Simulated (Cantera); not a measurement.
Source: NASA polynomial tables (part measured, part estimated), evaluated in Cantera. Values are per mole of reaction as written; species without (g) are pure solids or liquids, kept so even where they would boil at 1 bar.

NO(g) + 3 Fe2O3 → 2 Fe3O4 + NO2(g), with ΔH° = 179.0 kJ and ΔS° = 59.4 J/K at 300 K.

Question: How far is the shortcut ΔG° ≈ ΔH°(300 K) − T·ΔS°(300 K) from the full temperature-dependent value at 573, 648, 723, 798, 873, 948, 1023 K?

Answer: 
```json
[
 {"T (K)": "573", "shortcut (kJ)": "145.0", "full (kJ)": "145.9", "difference (kJ)": "-1.0", "difference in log10 K": "0.09"},
 {"T (K)": "648", "shortcut (kJ)": "140.5", "full (kJ)": "141.4", "difference (kJ)": "-0.9", "difference in log10 K": "0.08"},
 {"T (K)": "723", "shortcut (kJ)": "136.1", "full (kJ)": "136.6", "difference (kJ)": "-0.6", "difference in log10 K": "0.04"},
 {"T (K)": "798", "shortcut (kJ)": "131.6", "full (kJ)": "131.6", "difference (kJ)": "0.0", "difference in log10 K": "0.00"},
 {"T (K)": "873", "shortcut (kJ)": "127.2", "full (kJ)": "126.5", "difference (kJ)": "0.6", "difference in log10 K": "-0.04"},
 {"T (K)": "948", "shortcut (kJ)": "122.7", "full (kJ)": "121.5", "difference (kJ)": "1.2", "difference in log10 K": "-0.06"},
 {"T (K)": "1023", "shortcut (kJ)": "118.2", "full (kJ)": "116.7", "difference (kJ)": "1.5", "difference in log10 K": "-0.08"}
]
```
The shortcut ignores the heat-capacity change of the reaction.
